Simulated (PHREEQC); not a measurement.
PHREEQC input (ion-association model, phreeqc.dat):

```
SOLUTION 1
  temp 90
  pressure 300
  units mol/kgw
  pH 7 charge
  N(-3) 0.25
  P 0.00093
  K 0.00093
END
```

Output:

```
Initial solution 1.

-----------------------------Solution composition------------------------------

	Elements           Molality       Moles

	K                 9.300e-04   9.300e-04
	N(-3)             2.500e-01   2.500e-01
	P                 9.300e-04   9.300e-04

----------------------------Description of solution----------------------------

                                       pH  =   9.592      Charge balance
                                       pe  =   4.000
    Specific Conductance (µS/cm,  90°C)  = 2116
                        Density (g/cm³)  =   0.97718
                               Volume (L)  =   1.02788
                        Activity of water  =   0.996
                 Ionic strength (mol/kgw)  =   4.954e-03
                       Mass of water (kg)  =   1.000e+00
                 Total alkalinity (eq/kg)  =   2.500e-01
                       Temperature (°C)  =  90.00
                           Pressure (atm)  = 300.00
                  Electrical balance (eq)  =  -4.349e-14
 Percent error, 100*(Cat-|An|)/(Cat+|An|)  =  -0.00
                               Iterations  =   9
                                  Total H  = 1.117686e+02
                                  Total O  = 5.551208e+01

----------------------------Distribution of species----------------------------

                                               Log       Log       Log    mole V
   Species          Molality    Activity  Molality  Activity     Gamma  cm³/mol

   OH-             2.140e-03   1.964e-03    -2.670    -2.707    -0.037     -6.29
   H+              2.761e-10   2.558e-10    -9.559    -9.592    -0.033      0.00
   H2O             5.551e+01   9.957e-01     1.744    -0.002     0.000     18.41
H(0)          4.088e-31
   H2              2.044e-31   2.046e-31   -30.690   -30.689     0.000     28.44
K             9.300e-04
   K+              9.290e-04   8.528e-04    -3.032    -3.069    -0.037     10.66
   KHPO4-          9.691e-07   8.925e-07    -6.014    -6.049    -0.036     34.22
N(-3)         2.500e-01
   NH3             2.469e-01   2.472e-01    -0.607    -0.607     0.000     24.46
   NH4+            3.078e-03   2.819e-03    -2.512    -2.550    -0.038     18.07
O(0)          1.939e-14
   O2              9.693e-15   9.704e-15   -14.014   -14.013     0.000     32.68
P             9.300e-04
   HPO4-2          9.174e-04   6.580e-04    -3.037    -3.182    -0.144      3.26
   PO4-3           9.950e-06   4.634e-06    -5.002    -5.334    -0.332    -28.51
   H2PO4-          1.661e-06   1.530e-06    -5.780    -5.815    -0.036     30.45
   KHPO4-          9.691e-07   8.925e-07    -6.014    -6.049    -0.036     34.22
   H3PO4           9.157e-14   9.167e-14   -13.038   -13.038     0.000     47.56

------------------------------Saturation indices-------------------------------

  Phase               SI** log IAP   log K(363 K, 300 atm)

  H2(g)           -27.45    -30.69   -3.24  H2
  H2O(g)           -0.09     -0.00    0.08  H2O
  NH3(g)           -1.23     -0.61    0.62  NH3
  O2(g)           -10.76    -14.01   -3.26  O2

**For a gas, SI = log10(fugacity). Fugacity = pressure * phi / 1 atm.
  For ideal gases, phi = 1.
```

Precipitation was switched off in this run. Under pressure, the constants of complexes without a molar volume in the database are unreliable. Constants without temperature data keep their 25 °C values here. Rows of some solids may be left out of the saturation table. The pe isn't typed and stays at its default of 4, so the indices of metals, sulfur and redox gases mean little. Solids whose constants lack an enthalpy keep their 25 °C log K in the table. Solids without a molar volume get a wrong pressure term in the table.
